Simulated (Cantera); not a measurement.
A perfectly stirred reactor is fed with 0.667 % CH₂O, 25.2 % O₂, 74.1 % N₂, at 1000000 Pa; it is held at 1523 K, and followed from long to short residence time.

Model: GRI-Mech 3.0 (53 species, 325 reactions), integrated in Cantera.

Question: Predict: x(CH₂O) at τ = 2.10 s; x(O₂) at τ = 2.10 s; x(H₂O₂) at τ = 2.10 s; x(HO₂) at τ = 2.10 s; x(NO) at τ = 2.10 s; x(CH₂O) at τ = 26.0 ms; x(O₂) at τ = 26.0 ms; x(H₂O₂) at τ = 26.0 ms; x(HO₂) at τ = 26.0 ms; x(NO) at τ = 26.0 ms.

Answer: 
| Quantity | Result |
|---|---|
| x(CH₂O) at τ = 2.10 s | 9.57e-8 |
| x(O₂) at τ = 2.10 s | 0.245 |
| x(H₂O₂) at τ = 2.10 s | 3.08e-9 |
| x(HO₂) at τ = 2.10 s | 1.85e-7 |
| x(NO) at τ = 2.10 s | 2.15e-6 |
| x(CH₂O) at τ = 26.0 ms | 4.27e-6 |
| x(O₂) at τ = 26.0 ms | 0.245 |
| x(H₂O₂) at τ = 26.0 ms | 1.67e-8 |
| x(HO₂) at τ = 26.0 ms | 3.07e-6 |
| x(NO) at τ = 26.0 ms | 5.45e-7 |
